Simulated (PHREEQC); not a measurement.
Part of a PHREEQC output (ion-association model, phreeqc.dat) (species under 1e-09 mol/kgw left out):

```
Initial solution 1.

-----------------------------Solution composition------------------------------

	Elements           Molality       Moles

	B                 4.100e-02   4.100e-02
	S(6)              2.700e-03   2.700e-03
	Si                7.500e-05   7.500e-05

----------------------------Description of solution----------------------------

                                       pH  =   2.357      Charge balance
                                       pe  =   4.000
    Specific Conductance (µS/cm,  23°C)  = 1802
                        Density (g/cm³)  =   0.99868
                               Volume (L)  =   1.00413
                        Activity of water  =   0.999
                 Ionic strength (mol/kgw)  =   6.799e-03
                       Mass of water (kg)  =   1.000e+00
                 Total alkalinity (eq/kg)  =  -5.400e-03
                       Temperature (°C)  =  23.00
                  Electrical balance (eq)  =   7.806e-17
 Percent error, 100*(Cat-|An|)/(Cat+|An|)  =   0.00
                               Iterations  =   9
                                  Total H  = 1.111411e+02
                                  Total O  = 5.564032e+01

----------------------------Distribution of species----------------------------

                                               Log       Log       Log    mole V
   Species          Molality    Activity  Molality  Activity     Gamma  cm³/mol

   H+              4.749e-03   4.395e-03    -2.323    -2.357    -0.034      0.00
   H2O             5.551e+01   9.992e-01     1.744    -0.000     0.000     18.06
B             4.100e-02
   H3BO3           4.100e-02   4.106e-02    -1.387    -1.387     0.001     39.08
   H2BO3-          5.653e-09   5.183e-09    -8.248    -8.285    -0.038     (0)
S(6)          2.700e-03
   SO4-2           2.049e-03   1.458e-03    -2.688    -2.836    -0.148     14.44
   HSO4-           6.506e-04   5.965e-04    -3.187    -3.224    -0.038     40.18
Si            7.500e-05
   H4SiO4          7.500e-05   7.512e-05    -4.125    -4.124     0.001     52.25

------------------------------Saturation indices-------------------------------

  Phase               SI** log IAP   log K(296 K,   1 atm)

  Chalcedony       -0.55     -4.12   -3.57  SiO2
  H2(g)           -12.76    -15.86   -3.10  H2
  H2O(g)           -1.55     -0.00    1.55  H2O
  O2(g)           -58.44    -61.32   -2.88  O2
  Quartz           -0.11     -4.12   -4.01  SiO2
  SiO2(a)          -1.40     -4.12   -2.73  SiO2

**For a gas, SI = log10(fugacity). Fugacity = pressure * phi / 1 atm.
  For ideal gases, phi = 1.
```

Q: What share of the S does its main species hold, and what mean charge does dissolved S carry?

A: SO4-2 holds 76 % of the S; over all its species the charge per S is -1.76.

Precipitation was switched off in this run. Rows of some solids may be left out of the saturation table. The pe isn't typed and stays at its default of 4, so the indices of metals, sulfur and redox gases mean little.
